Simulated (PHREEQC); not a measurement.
FeCl3 is added in steps, without added water, to 1 kg of water holding 1.7 mmol/kgw NaH2PO4 and 0.0008 mmol/kgw H4SiO4, at 25 °C. O2 is buffered at 0.21 atm. No CO2 enters from the air. Only these solids could form: Hematite, Strengite, Quartz, Halite.

Base run: PHREEQC, ion-association model, wateq4f.dat. Each further column changes one thing. The table gives pH.

```csv
FeCl3 added (mol),base,diluted 100-fold with water,2.1e-05 mol/kgw KOH added,NaH2PO4 left out,no solid may form
0,5.01,6.00,5.35,…,5.01
0.0002083,3.31,3.22,3.32,3.22,3.98
0.0004167,3.00,2.92,3.01,2.92,3.83
0.0007292,2.76,2.68,2.76,2.68,…
0.0009375,2.65,2.58,2.65,2.57,…
0.001146,2.56,2.49,2.56,2.49,3.55
0.001354,2.48,2.42,2.48,2.42,…
0.001563,2.42,2.36,2.42,2.36,3.41
0.001771,2.36,2.31,2.36,2.31,3.34
0.002083,2.29,2.24,2.29,2.24,3.22
0.002292,2.25,2.20,2.25,2.20,3.14
0.0025,2.21,2.16,2.21,2.16,3.07
```

Question: Complete the blanks.

Answer: 
- 0, NaH2PO4 left out: 7.00
- 0.0007292, no solid may form: 3.70
- 0.0009375, no solid may form: 3.62
- 0.001354, no solid may form: 3.49

H3PO4, which wateq4f.dat lacks, is added to it with the constant of phreeqc.dat.  In at least one series the solution becomes supersaturated in solids that the run did not let form, among them Hematite, Strengite. Solids allowed in the column 'NaH2PO4 left out': Hematite, Quartz.
